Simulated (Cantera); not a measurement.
Input: 1 mol SF6, 1.5 mol H2O, 3.2 mol O2, equilibrated at 27.0 mbar.

These are equilibrium values from Cantera (NASA tables, ideal gas, pure condensed phases), not measurements of a reactor. Candidate condensed phases: H2O, H2SO4, S; 43 gas species. Rates play no part. All values below are at 527 °C.

Base state: O2 0.444, HF 0.417, SO2F2 0.104, SF6 0.0347 (mole fractions); condensed: gas only.

**Question.** What changes in the equilibrium state with this change: H2O from 1.5 to 2.7 mol?

**Answer.** 
| species | before | after |
|---|---|---|
| HF | 0.417 | 0.558 |
| O2 | 0.444 | 0.339 |
| SO3 | <1e-9 | 0.0554 |
| SO2F2 | 0.104 | 0.0310 |
| SF6 | 0.0347 | <1e-9 |
| SO2 | <1e-9 | 0.0168 |
| HSO3F | <1e-9 | 3.33e-5 |
| H2O | <1e-9 | 1.23e-5 |
